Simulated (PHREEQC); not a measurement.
Solution (25 °C): 0.017 mol Pb(NO3)2, 0.00023 mol MgSO4 and 7.8e-05 mol HCl per kg of water. Closed to the air; pH follows from the charge balance.

All values are PHREEQC results (ion-association model, wateq4f.dat), not measurements.

Q: Give the saturation index SI = log(IAP/K) of Larnakite (PbO:PbSO4), Pb(OH)2 (Pb(OH)2), Anglesite (PbSO4), before anything precipitates. Which could form?

A: Larnakite -0.18; Pb(OH)2 -2.03; Anglesite +1.20. Supersaturated: Anglesite. (pH 4.16.)

A positive SI says that a solid can form, not how fast.
